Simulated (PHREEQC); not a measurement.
Predominance of S at 10 °C: total S 1e-06 mol/kgw, in an inert sodium salt; pH is set by adding NaOH or an inert acid, and the ionic strength runs from 0.0010 to 0.12 mol/kgw over the map. No CO2 enters from the air. The second axis is pe, inside the stability field of water, with full redox equilibrium. Only these solids could form: Mirabilite, Sulfur. The polysulfide entries of wateq4f.dat were taken out for this run. Each point names the form that holds most of the S.

Equilibrium calculation in PHREEQC: ion-association model, wateq4f.dat.

Problem. Which form predominates at each of these points? (1) pH 9, pe -7 (Eh -0.39 V); (2) pH 1, pe 1 (Eh 0.06 V); (3) pH 2, pe 1 (Eh 0.06 V); (4) pH 5, pe 14 (Eh 0.79 V); (5) pH 10, pe -8 (Eh -0.45 V); (6) pH 6, pe 12 (Eh 0.67 V).

Solution. (1) HS-; (2) H2S (aq); (3) H2S (aq); (4) SO4-2; (5) HS-; (6) SO4-2.

Phases and species missing from the database can't appear, and slow reactions may keep a real system off this map. Constants without temperature data keep their 25 °C values here.
